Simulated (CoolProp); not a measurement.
A single-stage vapour-compression cycle with the fluid: evaporating at 329.15 K (dew point), condensing at 356.15 K (bubble point), superheat 8 K, subcooling 5 K, compressor efficiency 0.8, no pressure losses. The same conditions are run with several fluids, on thermodynamics alone (safety and materials aside).

Computed with CoolProp (reference Helmholtz-energy equation of state of each fluid (diethyl ether: Thol 2014; R227EA: Lemmon 2016; dimethyl carbonate: Zhou 2011; chloromethane (R40): Thol 2014; cis-2-butene: Lemmon 2005; R124: de Vries 1995)).

Q: Rank diethyl ether, R227EA, dimethyl carbonate, chloromethane (R40), cis-2-butene, R124 by cooling COP, highest first.

A: dimethyl carbonate (9.33), diethyl ether (9.02), cis-2-butene (8.86), chloromethane (R40) (8.51), R124 (8.26), R227EA (7.48)

```tsv
fluid	pressure ratio	discharge temperature (K)	refrigerating effect (kJ/kg)	volumetric capacity (kJ/m³)
diethyl ether	2.11	360.0	298	1740
R227EA	1.86	360.9	69.5	5780
dimethyl carbonate	2.70	368.0	367	355
chloromethane (R40)	1.80	386.1	303	8470
cis-2-butene	1.90	366.1	316	3730
R124	1.86	364.3	106	5640
```
